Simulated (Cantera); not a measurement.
What does this Cantera script print?

```python
import numpy as np
import cantera as ct

gas = ct.Solution("gri30.yaml")
gas.TP = 300, 100000
flame = ct.CounterflowDiffusionFlame(gas, width=0.02)
flame.fuel_inlet.X, flame.fuel_inlet.T = {'C2H6': 1}, 550
flame.oxidizer_inlet.X, flame.oxidizer_inlet.T = {'O2': 0.23, 'N2': 0.77}, 675
flame.set_refine_criteria(ratio=3, slope=0.12, curve=0.24, prune=0.03)
show = ['OH', 'H', 'NO', 'CO', 'C2H2']

rows = []
print(f"{'mdot':>8s}{'a_max':>10s}{'a_mean':>10s}{'Tmax/K':>9s}" + "".join(f"{s:>11s}" for s in show) + "   (peak mole fractions)")
for i, mdot in enumerate([0.25, 0.35, 0.5, 0.71, 1, 1.4, 2, 2.9, 4.1, 5.7]):  # kg/m2/s on the oxidiser side
    flame.oxidizer_inlet.mdot, flame.fuel_inlet.mdot = mdot, 1.2 * mdot
    flame.solve(loglevel=0, auto=(i == 0))
    if flame.T.max() < max(550, 675) + 100:
        print(f"{mdot:8.3g}  no burning solution found from the previous one")
        break
    dT = np.abs(np.gradient(flame.T, flame.grid))
    rows.append([flame.strain_rate("max"), flame.strain_rate("mean"), flame.T.max(),
                 *(flame.X[gas.species_index(s)].max() for s in show), max(dT[0], dT[-1]) / dT.max()])
    print(f"{mdot:8.3g}{rows[-1][0]:10.1f}{rows[-1][1]:10.1f}{rows[-1][2]:9.1f}" + "".join(f"{x:11.3e}" for x in rows[-1][3:-1]))
```

It prints:

```
    mdot     a_max    a_mean   Tmax/K         OH          H         NO         CO       C2H2   (peak mole fractions)
    0.25     273.1      47.1   2263.8  1.191e-02  6.222e-03  4.451e-04  8.530e-02  5.144e-02
    0.35     372.6      65.9   2241.3  1.192e-02  6.634e-03  4.079e-04  8.429e-02  4.986e-02
     0.5     517.6      94.1   2217.9  1.185e-02  7.061e-03  3.712e-04  8.318e-02  4.796e-02
    0.71     715.0     133.7   2196.6  1.176e-02  7.482e-03  3.375e-04  8.227e-02  4.611e-02
       1     979.7     188.2   2177.0  1.164e-02  7.891e-03  3.045e-04  8.151e-02  4.427e-02
     1.4    1332.5     263.5   2155.7  1.141e-02  8.238e-03  2.691e-04  8.087e-02  4.219e-02
       2    1844.3     376.5   2130.3  1.106e-02  8.528e-03  2.283e-04  8.040e-02  3.958e-02
     2.9    2583.9     545.9   2099.4  1.052e-02  8.706e-03  1.831e-04  8.035e-02  3.628e-02
     4.1    3538.8     771.8   2067.8  9.901e-03  8.722e-03  1.411e-04  8.087e-02  3.271e-02
     5.7    4771.1    1073.0   2030.9  9.115e-03  8.506e-03  1.012e-04  8.197e-02  2.853e-02
```

Model: GRI-Mech 3.0 (53 species, 325 reactions), integrated in Cantera. GRI-Mech 3.0 has no aromatics or soot, which form on the fuel side of real flames. The maximum strain rate includes the flame's own expansion and is several times the mean.
